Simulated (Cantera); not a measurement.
Cantera run, input and output.

```python
import numpy as np
import cantera as ct

gas = ct.Solution("gri30.yaml")
gas.TPX = 948, 610000, {'C2H4': 0.016, 'O2': 0.031, 'N2': 1}
reactor = ct.IdealGasConstPressureReactor(gas, energy="off", clone=False)
net = ct.ReactorNet([reactor])
net.rtol, net.atol = 1e-08, 1e-18
show = ['C2H4', 'O2', 'NO2', 'CH2', 'OH', 'CH3']
times = np.geomspace(2e-05, 90, 14)

steps = ct.SolutionArray(gas, extra=["t"])
rows = []
print(f"{'t/s':>10s}{'T/K':>9s}{'P/Pa':>11s}" + "".join(f"{s:>11s}" for s in show))
for t in times:
    while net.time < t:
        t_next = net.step()
        steps.append(gas.state, t=t_next)
    rows.append([np.interp(t, steps.t, y) for y in (steps.T, steps.P, *steps(*show).X.T)])
    print(f"{t:10.3e}{rows[-1][0]:9.1f}{rows[-1][1]:11.4g}" + "".join(f"{x:11.3e}" for x in rows[-1][2:]))
rate = np.gradient(steps.T, steps.t)
print("integrator steps:", len(steps.t))
if steps.T.max() > steps.T[0] + 200:
    print(f"time of steepest temperature rise: {steps.t[rate.argmax()]:.4e} s")
gas.TPX = 948, 610000, {'C2H4': 0.016, 'O2': 0.031, 'N2': 1}
gas.equilibrate("TP")
print(f"equilibrium (TP): T = {gas.T:.1f} K  " + "  ".join(f"{s} {gas[s].X[0]:.3e}" for s in show))
```

It prints:

```
       t/s      T/K       P/Pa       C2H4         O2        NO2        CH2         OH        CH3
 2.000e-05    948.0    6.1e+05  1.528e-02  2.961e-02  8.189e-41  1.390e-28  3.949e-19  7.522e-18
 6.499e-05    948.0    6.1e+05  1.528e-02  2.961e-02  7.833e-40  6.188e-28  5.023e-19  2.682e-17
 2.112e-04    948.0    6.1e+05  1.528e-02  2.961e-02  9.532e-39  2.384e-27  5.310e-19  8.519e-17
 6.861e-04    948.0    6.1e+05  1.528e-02  2.961e-02  1.165e-37  9.345e-27  6.932e-19  2.303e-16
 2.229e-03    948.0    6.1e+05  1.528e-02  2.961e-02  1.535e-36  3.953e-26  9.248e-19  4.365e-16
 7.244e-03    948.0    6.1e+05  1.528e-02  2.961e-02  2.185e-35  1.558e-25  1.028e-18  5.173e-16
 2.354e-02    948.0    6.1e+05  1.528e-02  2.961e-02  3.231e-34  5.578e-25  1.123e-18  5.608e-16
 7.648e-02    948.0    6.1e+05  1.528e-02  2.961e-02  6.582e-33  2.078e-24  1.473e-18  7.190e-16
 2.485e-01    948.0    6.1e+05  1.528e-02  2.961e-02  2.841e-31  1.009e-23  3.211e-18  1.504e-15
 8.074e-01    948.0    6.1e+05  1.528e-02  2.961e-02  8.197e-29  1.330e-22  2.751e-17  1.244e-14
 2.624e+00    948.0    6.1e+05  1.189e-03  1.380e-04  2.209e-12  2.249e-12  8.642e-10  1.469e-07
 8.525e+00    948.0    6.1e+05  1.116e-03  1.254e-06  2.184e-14  8.057e-15  5.183e-12  3.219e-09
 2.770e+01    948.0    6.1e+05  1.116e-03  9.019e-08  1.359e-15  3.056e-15  2.172e-12  1.134e-09
 9.000e+01    948.0    6.1e+05  1.114e-03  2.269e-10  3.402e-18  4.459e-16  1.826e-12  7.895e-10
integrator steps: 2586
equilibrium (TP): T = 948.0 K  C2H4 1.327e-11  O2 2.097e-23  NO2 3.645e-28  CH2 4.249e-22  OH 2.741e-14  CH3 1.083e-12
```

Model: GRI-Mech 3.0 (53 species, 325 reactions), integrated in Cantera. GRI-Mech 3.0 was tuned for natural gas; its chemistry of ethylene as a main component is partial and can be far from experiment. Below about 1000 K GRI-Mech 3.0 lacks low-temperature oxidation paths. The temperature is held fixed by assumption; the heat of reaction is taken as removed at once.
